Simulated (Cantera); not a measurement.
**MgO + Cl2 + H2 (chemical vapour transport)**

Charge: 1 mol MgO, 0.4 mol Cl2, 0.068 mol H2.

Cantera equilibrium calculation (NASA polynomials, part measured and part estimated; ideal gas, pure solids and liquids). Candidate condensed phases: H2O, Mg, MgCl2, MgO, Mg(OH)2; 22 gas species. Mutual solubility and eutectic melting of coexisting phases are not modelled. The numbers say what is thermodynamically allowed, not how fast it happens.

Stable condensed phases:

```
T in K \ P in Pa
            1000    3200   10000   32000  100000  320000 1000000
   1623        A       A       A       A       A       A       B
   1573        A       A       A       A       A       B       B
   1523        A       A       A       A       A       B       B
   1473        A       A       A       A       A       B       B
   1423        A       A       A       A       A       B       B
   1373        A       A       A       A       B       B       B
   1323        A       A       A       A       B       B       B
   1273        A       A       A       A       B       B       B
   1223        A       A       A       B       B       B       B
   1173        A       A       A       B       B       B       B
   1123        A       A       A       B       B       B       B
   1073        A       A       B       B       B       B       B
   1023        A       A       B       B       B       B       B
    973        A       B       B       B       B       B       B
```

A: MgO; B: MgCl2 + MgO.
